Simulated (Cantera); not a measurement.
Source: NASA polynomial tables (part measured, part estimated), evaluated in Cantera. Values are per mole of reaction as written; species without (g) are pure solids or liquids, kept so even where they would boil at 1 bar.

3 O2(g) + 2 Si3N4 = 6 SiO(g) + 4 N2(g)

```tsv
T (K)	ΔH° (kJ)	ΔS° (J/K)	ΔG° (kJ)	log10 K
723	877.4	1178.3	25.5	-1.84
823	871.9	1171.2	-92.0	5.84
923	___	___	___	___
1023	858.1	1156.2	-324.7	16.58
1123	849.8	1148.5	-440.0	20.46
1223	840.8	1140.8	-554.4	23.68
1323	831.2	1133.3	-668.1	26.38
1423	821.0	1125.8	-781.1	28.67
1523	___	___	___	___
1623	799.5	1111.7	-1004.8	32.34
1723	788.4	1105.1	-1115.7	33.82
```

Problem. What belongs in the gaps?

Solution. 
- 923, ΔH° (kJ): 865.5
- 923, ΔS° (J/K): 1163.8
- 923, ΔG° (kJ): -208.7
- 923, log10 K: 11.81
- 1523, ΔH° (kJ): 810.4
- 1523, ΔS° (J/K): 1118.7
- 1523, ΔG° (kJ): -893.3
- 1523, log10 K: 30.64
